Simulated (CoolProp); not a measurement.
CF3OCH3 (HFE-143m) at 298.15 K and 0.182 MPa is compressed adiabatically to 0.741 MPa with isentropic efficiency 0.7. Each further row changes one setting.

Values from CoolProp's reference Helmholtz-energy equation of state, Akasaka 2012.

| case | work (kJ/kg) | final temperature (K) | final density (kg/m³) |
|---|---|---|---|
| as stated | 49.3 | 355.9 | 27.8 |
| efficiency 1 | 34.5 | 342.5 | 29.4 |
| efficiency 0.65 | 53.1 | 359.4 | 27.4 |
